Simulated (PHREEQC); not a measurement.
Dissolve 0.77 mol K2CO3 and 0.045 mol H3BO3 per kg of water at 25 °C. Closed to the air; pH follows from the charge balance.

Model: Pitzer model, pitzer.dat, run in PHREEQC.

**Question.** Give the saturation index SI = log(IAP/K) of K2B4O7:4H2O (K2B4O7:4H2O), Kalicinite (KHCO3), Boric_acid,s (B(OH)3), before anything precipitates. Which could form?

**Answer.** K2B4O7:4H2O -5.45; Kalicinite -2.14; Boric_acid,s -3.27. All of them are undersaturated. (pH 10.93.)

In brines, pH and single-ion activities rest on the MacInnes convention.
